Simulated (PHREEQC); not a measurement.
PHREEQC input (ion-association model, phreeqc.dat):

```
SOLUTION 1
  temp 93
  units mmol/kgw
  pH 7 charge
  F 12.202
  N(-3) 2.9
  Si 0.067
  B 1.5
END
```

Output (species under 1e-10 mol/kgw left out):

```
Initial solution 1.

-----------------------------Solution composition------------------------------

	Elements           Molality       Moles

	B                 1.500e-03   1.500e-03
	F                 1.220e-02   1.220e-02
	N(-3)             2.900e-03   2.900e-03
	Si                6.700e-05   6.700e-05

----------------------------Description of solution----------------------------

                                       pH  =   3.309      Charge balance
                                       pe  =   4.000
    Specific Conductance (µS/cm,  93°C)  = 1517
                        Density (g/cm³)  =   0.96345
                               Volume (L)  =   1.03831
                        Activity of water  =   1.000
                 Ionic strength (mol/kgw)  =   3.434e-03
                       Mass of water (kg)  =   1.000e+00
                 Total alkalinity (eq/kg)  =  -9.302e-03
                       Temperature (°C)  =  93.00
                  Electrical balance (eq)  =  -2.463e-18
 Percent error, 100*(Cat-|An|)/(Cat+|An|)  =  -0.00
                               Iterations  =  15
                                  Total H  = 1.110349e+02
                                  Total O  = 5.550936e+01

----------------------------Distribution of species----------------------------

                                               Log       Log       Log    mole V
   Species          Molality    Activity  Molality  Activity     Gamma  cm³/mol

   H+              5.253e-04   4.911e-04    -3.280    -3.309    -0.029      0.00
   OH-             9.726e-10   9.029e-10    -9.012    -9.044    -0.032     -5.35
   H2O             5.551e+01   9.997e-01     1.744    -0.000     0.000     18.70
B             1.500e-03
   H3BO3           8.174e-04   8.180e-04    -3.088    -3.087     0.000     42.12
   BF4-            4.070e-04   3.780e-04    -3.390    -3.422    -0.032     (0)
   BF2(OH)2-       1.851e-04   1.720e-04    -3.733    -3.765    -0.032     (0)
   BF3OH-          8.898e-05   8.266e-05    -4.051    -4.083    -0.032     (0)
   BF(OH)3-        1.539e-06   1.430e-06    -5.813    -5.845    -0.032     (0)
   H2BO3-          2.835e-09   2.633e-09    -8.547    -8.579    -0.032     (0)
F             1.220e-02
   HF              7.080e-03   7.085e-03    -2.150    -2.150     0.000     14.06
   F-              2.648e-03   2.458e-03    -2.577    -2.609    -0.032     -3.46
   BF4-            4.070e-04   3.780e-04    -3.390    -3.422    -0.032     (0)
   BF2(OH)2-       1.851e-04   1.720e-04    -3.733    -3.765    -0.032     (0)
   BF3OH-          8.898e-05   8.266e-05    -4.051    -4.083    -0.032     (0)
   HF2-            7.651e-05   7.107e-05    -4.116    -4.148    -0.032     21.88
   SiF6-2          9.184e-06   6.877e-06    -5.037    -5.163    -0.126     41.05
   BF(OH)3-        1.539e-06   1.430e-06    -5.813    -5.845    -0.032     (0)
N(-3)         2.900e-03
   NH4+            2.900e-03   2.688e-03    -2.538    -2.571    -0.033     17.53
   NH3             1.503e-07   1.504e-07    -6.823    -6.823     0.000     23.83
Si            6.700e-05
   H4SiO4          5.782e-05   5.786e-05    -4.238    -4.238     0.000     49.00
   SiF6-2          9.184e-06   6.877e-06    -5.037    -5.163    -0.126     41.05

------------------------------Saturation indices-------------------------------

  Phase               SI** log IAP   log K(366 K,   1 atm)

  Chalcedony       -1.33     -4.24   -2.91  SiO2
  H2(g)           -14.90    -18.01   -3.11  H2
  H2O(g)           -0.12     -0.00    0.12  H2O
  NH3(g)           -7.51     -6.82    0.69  NH3
  O2(g)           -35.38    -38.50   -3.11  O2
  Quartz           -1.07     -4.24   -3.17  SiO2
  SiO2(a)          -1.98     -4.24   -2.26  SiO2

**For a gas, SI = log10(fugacity). Fugacity = pressure * phi / 1 atm.
  For ideal gases, phi = 1.
```

This is a speciation only: nothing precipitates in the calculation. Away from 25 °C the constants follow the database's enthalpies or fits; those with neither stay at their 25 °C values. SiF6-2 is the database's only silicon fluoride. Real BF4- forms and hydrolyses slowly; the run takes it at equilibrium. Rows of some solids may be left out of the saturation table. The pe isn't typed and stays at its default of 4, so the indices of metals, sulfur and redox gases mean little. The printed conductance leaves out ions that have no diffusion coefficient in the database. Solids whose constants lack an enthalpy keep their 25 °C log K in the table.
